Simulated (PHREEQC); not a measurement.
## Metal-bearing waste water: speciation

Solution (72 °C): 0.014 mol/kgw FeCl3, 0.00018 mol/kgw CaCl2 and 0.26 mol/kgw NaCl. Closed to the air; pH follows from the charge balance.

All values are PHREEQC results (ion-association model, phreeqc.dat), not measurements.

Task: Give the saturation index SI = log(IAP/K) of Goethite (FeOOH), Hematite (Fe2O3), Halite (NaCl), before anything precipitates. Which could form?

Result: Goethite +5.11; Hematite +12.43; Halite -3.05. Supersaturated: Goethite, Hematite. (pH 2.28.)

Constants without temperature data keep their 25 °C values here.

A positive SI says that a solid can form, not how fast.
